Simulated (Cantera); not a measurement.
Standard-state values (1 bar) from the NASA 1993 polynomials, evaluated with Cantera. Values are per mole of reaction as written; species without (g) are pure solids or liquids, kept so even where they would boil at 1 bar.

2 FeS₂ + 4 SO₃(g) ⇌ Fe₂(SO₄)₃ + 5 S

```
T (K)  ΔH° (kJ)  ΔS° (J/K)  ΔG° (kJ)  log10 K             condensed phases
-----  --------  ---------  --------  -------  ---------------------------
373      -650.8     -647.2    -409.4    57.33  FeS₂(s), Fe₂(SO₄)₃(s), S(s)
423           ?          ?         ?        ?  FeS₂(s), Fe₂(SO₄)₃(s), S(l)
473      -630.3     -597.3    -347.8    38.41  FeS₂(s), Fe₂(SO₄)₃(s), S(l)
523      -623.0     -582.6    -318.3    31.79  FeS₂(s), Fe₂(SO₄)₃(s), S(l)
573      -616.1     -570.0    -289.5    26.39  FeS₂(s), Fe₂(SO₄)₃(s), S(l)
623      -609.9     -559.5    -261.3    21.91  FeS₂(s), Fe₂(SO₄)₃(s), S(l)
673           ?          ?         ?        ?  FeS₂(s), Fe₂(SO₄)₃(s), S(l)
723      -599.3     -543.8    -206.1    14.89  FeS₂(s), Fe₂(SO₄)₃(s), S(l)
773           ?          ?         ?        ?  FeS₂(s), Fe₂(SO₄)₃(s), S(l)
823      -589.4     -530.9    -152.4     9.67  FeS₂(s), Fe₂(SO₄)₃(s), S(l)
873      -584.0     -524.6    -126.0     7.54  FeS₂(s), Fe₂(SO₄)₃(s), S(l)
```

**Question.** What belongs in the gaps?

**Answer.** 
- 423, ΔH° (kJ): -637.2
- 423, ΔS° (J/K): -612.7
- 423, ΔG° (kJ): -378.0
- 423, log10 K: 46.68
- 673, ΔH° (kJ): -604.3
- 673, ΔS° (J/K): -551.0
- 673, ΔG° (kJ): -233.5
- 673, log10 K: 18.12
- 773, ΔH° (kJ): -594.4
- 773, ΔS° (J/K): -537.2
- 773, ΔG° (kJ): -179.1
- 773, log10 K: 12.10
